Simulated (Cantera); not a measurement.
# Reactions in the system H-N-O-Zr

Standard-state values (1 bar) from the NASA 1993 polynomials, evaluated with Cantera. Values are per mole of reaction as written; species without (g) are pure solids or liquids, kept so even where they would boil at 1 bar. ZrN: taken at fixed stoichiometry.

OH(g) + 2 ZrN = 2 Zr + N2O(g) + H(g)

```csv
T (K),ΔH° (kJ),ΔS° (J/K),ΔG° (kJ),log10 K,condensed phases
300,990.7,150.9,945.5,-164.62,"ZrN(s), Zr(α)"
1198,997.6,155.4,811.4,-35.38,"ZrN(s), Zr(β)"
1398,996.4,154.5,780.4,-29.16,"ZrN(s), Zr(β)"
1598,995.1,153.6,749.6,-24.50,"ZrN(s), Zr(β)"
1798,993.8,152.9,718.9,-20.89,"ZrN(s), Zr(β)"
1998,992.7,152.3,688.4,-18.00,"ZrN(s), Zr(β)"
2198,1034.7,172.0,656.5,-15.60,"ZrN(s), Zr(l)"
2398,1035.9,172.6,622.1,-13.55,"ZrN(s), Zr(l)"
2598,1036.5,172.8,587.5,-11.81,"ZrN(s), Zr(l)"
2798,1036.5,172.8,553.0,-10.32,"ZrN(s), Zr(l)"
```
